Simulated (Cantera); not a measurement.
Cantera with NASA thermochemical tables; ideal gases at 1 bar, condensed phases pure. Values are per mole of reaction as written; species without (g) are pure solids or liquids, kept so even where they would boil at 1 bar. VN, VO: taken at fixed stoichiometry.

Question: Between 650 and 1150 K, where is each reaction favourable under standard conditions?
- 3 VO₂(g) + 3 N(g) → 2 O₃(g) + 3 VN
- N₂O(g) + VO → VO₂(g) + 2 N(g)
- 2 VO₂(g) + 2 NO(g) → N₂O(g) + V₂O₅

Answer: 
- 3 VO₂(g) + 3 N(g) → 2 O₃(g) + 3 VN: ΔG° is -657 kJ at 650 K and -335 kJ at 1150 K; it stays negative (K > 1). ΔH° is -1063 kJ and ΔS° -632 J/K at 1150 K.
- N₂O(g) + VO → VO₂(g) + 2 N(g): ΔG° is 860 kJ at 650 K and 707 kJ at 1150 K; it stays positive (K < 1). ΔH° is 1053 kJ and ΔS° 301 J/K at 1150 K.
- 2 VO₂(g) + 2 NO(g) → N₂O(g) + V₂O₅: ΔG° is -801 kJ at 650 K and -539 kJ at 1150 K; it stays negative (K > 1). ΔH° is -1077 kJ and ΔS° -468 J/K at 1150 K.
